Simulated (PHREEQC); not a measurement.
Part of a PHREEQC output (ion-association model, phreeqc.dat) (species under 1e-09 mol/kgw left out):

```
Initial solution 1.

-----------------------------Solution composition------------------------------

	Elements           Molality       Moles

	K                 5.200e-01   5.200e-01
	P                 7.400e-01   7.400e-01

----------------------------Description of solution----------------------------

                                       pH  =   2.268      Charge balance
                                       pe  =   4.000
    Specific Conductance (µS/cm,  10°C)  = 27835
                        Density (g/cm³)  =   1.05737
                               Volume (L)  =   1.03306
                        Activity of water  =   0.978
                 Ionic strength (mol/kgw)  =   5.270e-01
                       Mass of water (kg)  =   1.000e+00
                 Total alkalinity (eq/kg)  =  -2.200e-01
                       Temperature (°C)  =  10.00
                  Electrical balance (eq)  =   3.860e-14
 Percent error, 100*(Cat-|An|)/(Cat+|An|)  =   0.00
                               Iterations  =  11
                                  Total H  = 1.127124e+02
                                  Total O  = 5.846622e+01

----------------------------Distribution of species----------------------------

                                               Log       Log       Log    mole V
   Species          Molality    Activity  Molality  Activity     Gamma  cm³/mol

   H+              7.032e-03   5.391e-03    -2.153    -2.268    -0.115      0.00
   H2O             5.551e+01   9.785e-01     1.744    -0.009     0.000     18.02
K             5.200e-01
   K+              5.200e-01   3.359e-01    -0.284    -0.474    -0.190      8.98
   KHPO4-          3.639e-06   2.525e-06    -5.439    -5.598    -0.159     40.45
P             7.400e-01
   H2PO4-          5.270e-01   3.657e-01    -0.278    -0.437    -0.159     34.56
   H3PO4           2.130e-01   2.405e-01    -0.672    -0.619     0.053     46.38
   HPO4-2          1.770e-05   3.855e-06    -4.752    -5.414    -0.662      9.29
   KHPO4-          3.639e-06   2.525e-06    -5.439    -5.598    -0.159     40.45

------------------------------Saturation indices-------------------------------

  Phase               SI** log IAP   log K(283 K,   1 atm)

  H2(g)           -12.56    -15.62   -3.05  H2
  H2O(g)           -1.92     -0.01    1.91  H2O
  O2(g)           -63.49    -66.26   -2.77  O2

**For a gas, SI = log10(fugacity). Fugacity = pressure * phi / 1 atm.
  For ideal gases, phi = 1.
```

Question: What share of the P does its main species hold, and what mean charge does dissolved P carry?

Answer: H2PO4- holds 71 % of the P; over all its species the charge per P is -0.71.

No solid was allowed to form. Species that the database lacks are ignored. Constants without temperature data keep their 25 °C values here. Rows of some solids may be left out of the saturation table. The pe isn't typed and stays at its default of 4, so the indices of metals, sulfur and redox gases mean little. Solids whose constants lack an enthalpy keep their 25 °C log K in the table.
